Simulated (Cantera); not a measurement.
Feed: 1 mol TiN, 0.012 mol N2, equilibrated at 2.30 bar.

Cantera equilibrium calculation (NASA polynomials, part measured and part estimated; ideal gas, pure solids and liquids). Candidate condensed phases: Ti, TiN; 10 gas species. Ions and electrons are included (thermal ionisation). Rates play no part. All values below are at 4477 °C.

Base state: Ti 0.649, N2 0.332, N 0.00679, Ti+ 0.00580, e- 0.00579 (mole fractions); condensed: gas only.

Question: What changes in the equilibrium state with this change: pressure from 2.30 bar to 13.3 mbar?

Answer: 
```tsv
species	before	after
Ti	0.649	0.522
N2	0.332	0.262
N	0.00679	0.0793
e-	0.00579	0.0682
Ti+	0.00580	0.0682
```
